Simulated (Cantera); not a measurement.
# Dilute partial oxidation

An isothermal, constant-pressure homogeneous reactor starts with 0.298 % C2H4, 0.288 % O2, 99.4 % N2, at 1300 K and 17.8 atm.

Model: GRI-Mech 3.0 (53 species, 325 reactions), integrated in Cantera. GRI-Mech 3.0 was tuned for natural gas; its chemistry of ethylene as a main component is partial and can be far from experiment. The pressure lies above the range GRI-Mech 3.0 was tuned for (to about 10 atm).

```json
[
 {"t (s)": "0.000200", "x C2H4": "0.00241", "x O2": "0.00243", "x CH2": "1.20e-7", "x NO2": "6.26e-11", "x C2H": "2.05e-9"},
 {"t (s)": "0.000537", "x C2H4": "0.00140", "x O2": "0.00133", "x CH2": "4.36e-8", "x NO2": "2.56e-10", "x C2H": "1.26e-9"},
 {"t (s)": "0.00144", "x C2H4": "0.000950", "x O2": "0.000725", "x CH2": "1.60e-8", "x NO2": "2.13e-10", "x C2H": "4.59e-10"},
 {"t (s)": "0.00386", "x C2H4": "0.000666", "x O2": "0.000365", "x CH2": "5.89e-9", "x NO2": "1.19e-10", "x C2H": "1.58e-10"},
 {"t (s)": "0.0104", "x C2H4": "0.000466", "x O2": "0.000166", "x CH2": "2.07e-9", "x NO2": "4.95e-11", "x C2H": "5.66e-11"},
 {"t (s)": "0.0278", "x C2H4": "0.000317", "x O2": "6.77e-5", "x CH2": "6.91e-10", "x NO2": "1.64e-11", "x C2H": "2.34e-11"},
 {"t (s)": "0.0746", "x C2H4": "0.000210", "x O2": "2.41e-5", "x CH2": "1.94e-10", "x NO2": "4.52e-12", "x C2H": "1.07e-11"},
 {"t (s)": "0.200", "x C2H4": "0.000143", "x O2": "7.26e-6", "x CH2": "3.87e-11", "x NO2": "<1e-12", "x C2H": "5.02e-12"},
 {"t (s)": "0.537", "x C2H4": "0.000107", "x O2": "1.58e-6", "x CH2": "6.08e-12", "x NO2": "<1e-12", "x C2H": "2.76e-12"},
 {"t (s)": "1.44", "x C2H4": "9.43e-5", "x O2": "1.04e-7", "x CH2": "1.35e-12", "x NO2": "<1e-12", "x C2H": "2.22e-12"},
 {"t (s)": "3.86", "x C2H4": "9.39e-5", "x O2": "1.21e-10", "x CH2": "1.05e-12", "x NO2": "<1e-12", "x C2H": "2.17e-12"},
 {"t (s)": "10.4", "x C2H4": "9.63e-5", "x O2": "<1e-12", "x CH2": "<1e-12", "x NO2": "<1e-12", "x C2H": "2.12e-12"},
 {"t (s)": "27.8", "x C2H4": "9.91e-5", "x O2": "<1e-12", "x CH2": "<1e-12", "x NO2": "<1e-12", "x C2H": "2.01e-12"},
 {"t (s)": "74.6", "x C2H4": "9.74e-5", "x O2": "<1e-12", "x CH2": "<1e-12", "x NO2": "<1e-12", "x C2H": "1.82e-12"},
 {"t (s)": "200", "x C2H4": "9.08e-5", "x O2": "<1e-12", "x CH2": "<1e-12", "x NO2": "<1e-12", "x C2H": "1.62e-12"}
]
```
x: mole fraction; the columns are a selection and need not sum to one.

Equilibrium at this temperature and pressure: C2H4 5.00e-8, O2 <1e-12, CH2 <1e-12, NO2 <1e-12, C2H <1e-12 (gas phase only).
